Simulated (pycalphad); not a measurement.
CALPHAD calculation (pycalphad, COST 507 light-alloy database (1999)), 1 atm. These are 1990s assessments: newer ones move some temperatures and phases. Amounts are mole fractions of atoms.

### Question
Give the equilibrium state of Si-66.2Zr (at.%) at 1427 °C.

### Answer
```
T = 1700.00 K, P = 101325 Pa, N = 1 mol of atoms
G = -162682 J/mol, H = -39386 J/mol, S = 72.53 J/(mol K)  (SER reference)
chemical potentials (J/mol): Si -218547, Zr -134159
phase             fraction      x(Si)      x(Zr)
SIZR2               0.9300     0.3333     0.6667
SI2ZR3              0.0700     0.4000     0.6000
```

### Question
Give the equilibrium state of Si-66.2Zr (at.%) at 1927 °C.

### Answer
SIZR2, fraction 0.888, with 66.7 Zr at.%; SI3ZR5, fraction 0.112, with 62.5 Zr at.%.

Database names, with the compositions (at.%) that they take in these runs: SI3ZR5: Zr 62 Si 38; SIZR2: Zr 67 Si 33; SI2ZR3: Zr 60 Si 40.
